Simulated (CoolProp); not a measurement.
A single-stage vapour-compression cycle with the fluid: evaporating at 271.15 K (dew point), condensing at 319.15 K (bubble point), superheat 2 K, subcooling 5 K, compressor efficiency 0.65, no pressure losses. The same conditions are run with several fluids, on thermodynamics alone (safety and materials aside).

Model: reference Helmholtz-energy equation of state of each fluid (R142b: Lemmon 2006; R1234yf: Lemmon 2022; isobutane: Bücker 2006; R227EA: Lemmon 2016; R143a: Lemmon and Jacobsen 2000; chlorine: Thol 2021), in CoolProp.

```
fluid      cooling COP  pressure ratio  discharge temperature (K)  refrigerating effect (kJ/kg)  volumetric capacity (kJ/m³)
---------  -----------  --------------  -------------------------  ----------------------------  ---------------------------
R142b             3.11            4.59                      342.9                           165                         1030
R1234yf           2.80            4.01                      329.2                           108                         1760
isobutane         3.02            4.24                      331.2                           256                         1010
R227EA            2.72            4.56                      319.4                          76.7                         1120
R143a             2.69            3.62                      339.7                           122                         3100
chlorine          3.09            3.82                      427.2                           226                         2590
```
